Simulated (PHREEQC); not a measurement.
Part of a PHREEQC output (ion-association model, wateq4f.dat) (species under 1e-09 mol/kgw left out):

```
Initial solution 1.

-----------------------------Solution composition------------------------------

	Elements           Molality       Moles

	K                 1.740e-01   1.740e-01
	P                 5.800e-02   5.800e-02
	Tma               1.100e-03   1.100e-03

----------------------------Description of solution----------------------------

                                       pH  =  12.058      Charge balance
                                       pe  =   4.000
                        Activity of water  =   0.996
                 Ionic strength (mol/kgw)  =   3.149e-01
                       Mass of water (kg)  =   1.000e+00
                 Total alkalinity (eq/kg)  =   1.171e-01
                       Temperature (°C)  =  25.00
                  Electrical balance (eq)  =   3.532e-10
 Percent error, 100*(Cat-|An|)/(Cat+|An|)  =   0.00
                               Iterations  =  10
                                  Total H  = 1.110453e+02
                                  Total O  = 5.575522e+01

----------------------------Distribution of species----------------------------

                                               Log       Log       Log    mole V
   Species          Molality    Activity  Molality  Activity     Gamma  cm³/mol

   OH-             1.700e-02   1.139e-02    -1.770    -1.944    -0.174     (0)
   H2O             5.551e+01   9.958e-01     1.744    -0.002     0.000     18.07
K             1.740e-01
   K+              1.728e-01   1.170e-01    -0.762    -0.932    -0.169     (0)
   KHPO4-          1.185e-03   8.518e-04    -2.926    -3.070    -0.143     (0)
P             5.800e-02
   PO4-3           4.210e-02   1.922e-03    -1.376    -2.716    -1.340     (0)
   HPO4-2          1.471e-02   3.732e-03    -1.832    -2.428    -0.596     (0)
   KHPO4-          1.185e-03   8.518e-04    -2.926    -3.070    -0.143     (0)
   H2PO4-          7.321e-08   5.262e-08    -7.135    -7.279    -0.143     (0)
Tma           1.100e-03
   Tma+            1.100e-03   7.527e-04    -2.959    -3.123    -0.165     (0)

------------------------------Saturation indices-------------------------------

  Phase               SI** log IAP   log K(298 K,   1 atm)

  H2(g)           -32.12    -35.27   -3.15  H2
  H2O(g)           -1.51     -0.00    1.51  H2O
  O2(g)           -18.96    -21.85   -2.89  O2

**For a gas, SI = log10(fugacity). Fugacity = pressure * phi / 1 atm.
  For ideal gases, phi = 1.
```

What share of the P does its main species hold, and what mean charge does dissolved P carry?

PO4-3 holds 73 % of the P; over all its species the charge per P is -2.71.

This is a speciation only: nothing precipitates in the calculation. (CH3)4N+ isn't in the database: it is added as a free cation with an ion size of 4 Å. H3PO4, which wateq4f.dat lacks, is added to it with the constant of phreeqc.dat. Rows of some solids may be left out of the saturation table. The pe isn't typed and stays at its default of 4, so the indices of metals, sulfur and redox gases mean little.
